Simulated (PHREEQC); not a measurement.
0.091 mol of Quartz (SiO2) reacts with 1 kg of water at 25 °C by the database's rate law, with 5.5 m² per mol, salt factor 1. Oxygen is held at 0.21 atm. CO2 from the air is kept out. Nothing may precipitate in this run.

Base run: PHREEQC, ion-association model, phreeqc.dat. Each further column changes one thing. The table gives dissolved Si (mol/kgw).

```tsv
time (s)	base	surface area ten times larger	temperature from 25 to 40 °C
6250000	6.35e-8	6.33e-7	3.61e-7
1.88e7	1.90e-7	1.89e-6	1.08e-6
2.50e7	2.54e-7	2.51e-6	1.44e-6
3.75e7	3.81e-7	3.74e-6	2.16e-6
5.00e7	5.07e-7	4.96e-6	2.87e-6
5.62e7	5.70e-7	5.56e-6	3.22e-6
6.88e7	6.97e-7	6.76e-6	3.93e-6
8.12e7	8.23e-7	7.94e-6	4.64e-6
8.75e7	8.86e-7	8.52e-6	4.99e-6
1.00e8	1.01e-6	9.68e-6	5.69e-6
```

 Away from 25 °C the constants follow the database's enthalpies or fits; those with neither stay at their 25 °C values.
